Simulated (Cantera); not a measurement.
A closed system holds: 1 mol SiC, 0.066 mol CO2, 2 mol N2, equilibrated at 1575 K and 133 Pa.

These are equilibrium values from Cantera (NASA tables, ideal gas, pure condensed phases), not measurements of a reactor. Candidate condensed phases: C, Si, SiC, SiO2, Si2N2O, Si3N4; 34 gas species. Mutual solubility and eutectic melting of coexisting phases are not modelled. Equilibrium is a limit: real reactors are often held back by kinetics, nucleation or transport.

Base state: N2 0.943, CO 0.0496, SiO 0.00766 (mole fractions); condensed: SiC(s) + Si2N2O(s).

Problem. What changes in the equilibrium state with this change: CO2 from 0.066 to 1.1 mol?

Solution. 
```
species          before   after
--------------  -------  ------
CO               0.0496   0.502
N2                0.943   0.472
SiO             0.00766  0.0263
SiC(s), mol       0.961   0.298
Si2N2O(s), mol   0.0112   0.304
```

Problem. What changes in the equilibrium state with this change: pressure from 133 Pa to 37.0 Pa?

Solution. 
```
species          before    after
--------------  -------  -------
N2                0.943    0.938
CO               0.0496   0.0464
SiO             0.00766   0.0155
Si              3.17e-6  1.68e-5
SiC(s), mol       0.961    0.967
Si2N2O(s), mol   0.0112        0
```
